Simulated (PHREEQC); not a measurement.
NaOH is added in steps, without added water, to 1 kg of water holding 0.36 mol/kgw Na2SO4, 0.48 mol/kgw MgSO4 and 0.64 mol/kgw KBr, at 25 °C. No CO2 enters from the air. Solids allowed: Arcanite, Bloedite, Brucite, Epsomite, Glaserite, Hexahydrite, Kieserite, Leonite, Mirabilite, Misenite, Schoenite, Thenardite. Others were left out.

Base run: PHREEQC, Pitzer model, pitzer.dat. Each further column changes one thing. The table gives pH.

| NaOH added (mol) | base | Na2SO4 from 0.36 to 0.072 mol/kgw | diluted 2-fold with water | diluted 5-fold with water | no solid may form |
|---|---|---|---|---|---|
| 0 | 6.61 | 6.57 | 6.79 | 6.92 | 6.61 |
| 0.09375 | 9.17 | 9.15 | 9.37 | 9.63 | 11.56 |
| 0.1562 | 9.19 | 9.17 | 9.41 | 9.86 | 11.85 |
| 0.25 | 9.22 | 9.20 | 9.49 | 12.56 | 12.16 |
| 0.3438 | 9.26 | 9.24 | 9.62 | 12.98 | 12.43 |
| 0.4062 | 9.29 | 9.26 | 9.76 | 13.13 | 12.58 |
| 0.5 | 9.33 | 9.31 | 12.07 | 13.29 | 12.80 |
| 0.5938 | 9.39 | 9.37 | 12.83 | 13.41 | 12.98 |
| 0.6562 | 9.43 | 9.41 | 13.02 | 13.47 | 13.09 |
| 0.75 | 9.52 | 9.50 | 13.21 | 13.56 | 13.22 |
| 0.8438 | 9.66 | 9.63 | 13.35 | 13.63 | 13.33 |
| 0.9062 | 9.83 | 9.81 | 13.42 | 13.67 | 13.40 |
| 1 | 12.36 | 12.37 | 13.51 | 13.73 | 13.48 |

In brines, pH and single-ion activities rest on the MacInnes convention. In at least one series the solution becomes supersaturated in solids that the run did not let form, among them Brucite.
